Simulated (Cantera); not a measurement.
Charge: 1 mol SiO2, a varied amount of CO, held at 7.50 Torr.

These are equilibrium values from Cantera (NASA tables, ideal gas, pure condensed phases), not measurements of a reactor. Candidate condensed phases: C, Si, SiC, SiO2; 20 gas species. The tables hold silica as quartz up to 1696 K and as liquid above; real silica turns to tridymite and cristobalite and melts near 1996 K. The numbers say what is thermodynamically allowed, not how fast it happens.

Stable condensed phases, one row left out:

```
T in °C \ n(CO) in mol
         1.5 1.9 2.5 3.2 4.2 5.4   7 9.1
   2350    A   A   A   A   A   A   A   A
   2250    A   A   A   A   A   A   A   A
   2150    B   A   A   A   A   A   A   A
   1950    B   B   B   B   B   B   A   A
   1850    B   B   B   B   B   B   B   B
   1750    B   B   B   B   B   B   B   B
   1650    B   B   B   B   B   B   B   B
   1550    B   B   B   B   B   B   B   B
   1450    B   B   B   B   B   B   B   B
   1350    B   B   B   B   B   B   B   B
   1250    B   B   B   B   B   B   B   B
   1150    B   B   B   B   B   B   B   B
   1050    B   B   B   B   B   B   B   B
```

A: gas only; B: SiO2.

### Question
Give the row for 2050 °C.

### Answer
1.5: SiO2; 1.9: SiO2; 2.5: SiO2; 3.2: SiO2; 4.2: gas only; 5.4: gas only; 7: gas only; 9.1: gas only.
